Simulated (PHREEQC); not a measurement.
Acid mine or pickling water

Synthetic water in mmol/kgw, 35 °C, pH 3.74, pe 10.9:

| constituent | mmol/kgw |
|---|---|
| Na | 6.1 |
| K | 0.192 |
| Ca | 2.27 |
| Mg | 0.304 |
| Cl | 1.75 |
| S(6) | 5.04 |
| Sr | 0.15 |
| Pb | 0.126 |
| B | 0.051 |
| Ba | 0.0145 |

Na is adjusted to close the charge balance.
Valence states are taken as typed.

Equilibrium calculation in PHREEQC: ion-association model, phreeqc.dat.

Q: Give the saturation index SI = log(IAP/K) of Celestite (SrSO4), Barite (BaSO4), Gypsum (CaSO4:2H2O), before anything precipitates. Which could form?

A: Celestite -0.05; Barite +1.85; Gypsum -0.98. Supersaturated: Barite. (pH 3.74.)
